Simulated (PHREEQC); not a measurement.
PHREEQC input (ion-association model, phreeqc.dat):

```
SOLUTION 1
  temp 86
  pressure 500
  units mmol/kgw
  pH 7 charge
  N(-3) 11
  Si 0.00072
  C(4) 0.42
  K 0.84
END
```

Output (species under 1e-12 mol/kgw left out):

```
Initial solution 1.

-----------------------------Solution composition------------------------------

	Elements           Molality       Moles

	C(4)              4.200e-04   4.200e-04
	K                 8.400e-04   8.400e-04
	N(-3)             1.100e-02   1.100e-02
	Si                7.200e-07   7.200e-07

----------------------------Description of solution----------------------------

                                       pH  =   9.163      Charge balance
                                       pe  =   4.000
    Specific Conductance (µS/cm,  86°C)  = 686
                        Density (g/cm³)  =   0.98948
                               Volume (L)  =   1.01090
                        Activity of water  =   1.000
                 Ionic strength (mol/kgw)  =   1.341e-03
                       Mass of water (kg)  =   1.000e+00
                 Total alkalinity (eq/kg)  =   1.184e-02
                       Total CO2 (mol/kg)  =   4.200e-04
                       Temperature (°C)  =  86.00
                           Pressure (atm)  = 500.00
                  Electrical balance (eq)  =  -5.480e-15
 Percent error, 100*(Cat-|An|)/(Cat+|An|)  =  -0.00
                               Iterations  =   7
                                  Total H  = 1.110470e+02
                                  Total O  = 5.550826e+01

----------------------------Distribution of species----------------------------

                                               Log       Log       Log    mole V
   Species          Molality    Activity  Molality  Activity     Gamma  cm³/mol

   OH-             7.759e-04   7.414e-04    -3.110    -3.130    -0.020     -6.68
   H+              7.163e-10   6.864e-10    -9.145    -9.163    -0.019      0.00
   H2O             5.551e+01   9.998e-01     1.744    -0.000     0.000     18.21
C(4)          4.200e-04
   HCO3-           3.469e-04   3.319e-04    -3.460    -3.479    -0.019     26.30
   CO3-2           7.276e-05   6.091e-05    -4.138    -4.215    -0.077     -5.01
   CO2             3.216e-07   3.217e-07    -6.493    -6.493     0.000     36.81
K             8.400e-04
   K+              8.400e-04   8.027e-04    -3.076    -3.095    -0.020     10.95
N(-3)         1.100e-02
   NH3             1.057e-02   1.057e-02    -1.976    -1.976     0.000     24.87
   NH4+            4.287e-04   4.095e-04    -3.368    -3.388    -0.020     18.36
Si            7.200e-07
   H3SiO4-         4.203e-07   4.018e-07    -6.376    -6.396    -0.020     28.30
   H4SiO4          2.984e-07   2.985e-07    -6.525    -6.525     0.000     49.37
   H2SiO4-2        1.230e-09   1.030e-09    -8.910    -8.987    -0.077     (0)

------------------------------Saturation indices-------------------------------

  Phase               SI** log IAP   log K(359 K, 500 atm)

  Chalcedony       -3.64     -6.52   -2.89  SiO2
  CO2(g)           -4.30     -6.49   -2.20  CO2
  H2(g)           -26.57    -29.90   -3.33  H2
  H2O(g)           -0.10     -0.00    0.10  H2O
  NH3(g)           -2.57     -1.98    0.60  NH3
  O2(g)           -13.27    -16.61   -3.35  O2
  Quartz           -3.36     -6.52   -3.16  SiO2
  SiO2(a)          -4.13     -6.52   -2.39  SiO2

**For a gas, SI = log10(fugacity). Fugacity = pressure * phi / 1 atm.
  For ideal gases, phi = 1.
```

Precipitation was switched off in this run. Under pressure, the constants of complexes without a molar volume in the database are unreliable. At this temperature some constants are extrapolated from 25 °C, and those without enthalpy data are left unchanged. Rows of some solids may be left out of the saturation table. The pe isn't typed and stays at its default of 4, so the indices of metals, sulfur and redox gases mean little. Solids whose constants lack an enthalpy keep their 25 °C log K in the table. Solids without a molar volume get a wrong pressure term in the table.
